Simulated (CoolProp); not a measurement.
The fluid at 267.65 K and 0.323 MPa is throttled through a valve to 0.19 MPa with no heat exchange. The same conditions are run with several fluids, on thermodynamics alone (safety and materials aside).

Model: reference Helmholtz-energy equation of state of each fluid (acetone: Lemmon 2006; dodecamethylpentasiloxane (MD3M): Thol 2019; c-C4F8 (RC318): Platzer 1990; neopentane: Lemmon 2006; n-butane: Bücker 2006), in CoolProp. The equations of Platzer and Polt are older, rougher fits.

```csv
fluid,temperature change (K),final density (kg/m³)
acetone,+0.1,?
dodecamethylpentasiloxane (MD3M),+0.1,?
c-C4F8 (RC318),?,?
neopentane,+0.1,617
n-butane,+0.1,?
```

Q: Complete the blanks.

A: 
- acetone, final density (kg/m³): 818
- dodecamethylpentasiloxane (MD3M), final density (kg/m³): 899
- c-C4F8 (RC318), temperature change (K): +0.0
- c-C4F8 (RC318), final density (kg/m³): 1610
- n-butane, final density (kg/m³): 607
